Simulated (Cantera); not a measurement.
An isothermal, constant-pressure homogeneous reactor starts with CH4 : H2O : H2 = 1 : 0.84 : 0.21 (molar parts), at 1350 K and 5.00 bar. Integrator tolerance rtol = 1e-08.

Model: GRI-Mech 3.0 (53 species, 325 reactions), integrated in Cantera.

What does this change do: H2O 0.84 to 1.8 parts?


```tsv
quantity	before	after
x(CH4) at 2.00 s	0.386 (gas-phase equilibrium 0.0447)	0.263 (gas-phase equilibrium 0.000296)
x(H2O) at 2.00 s	0.387 (gas-phase equilibrium 0.00156)	0.572 (gas-phase equilibrium 0.141)
x(H2) at 2.00 s	0.188 (gas-phase equilibrium 0.729)	0.138 (gas-phase equilibrium 0.660)
x(H2O2) at 2.00 s	<1e-12 (gas-phase equilibrium <1e-12)	<1e-12 (gas-phase equilibrium <1e-12)
x(CH2CO) at 2.00 s	3.95e-6 (gas-phase equilibrium 6.79e-8)	5.77e-6 (gas-phase equilibrium 3.99e-10)
```
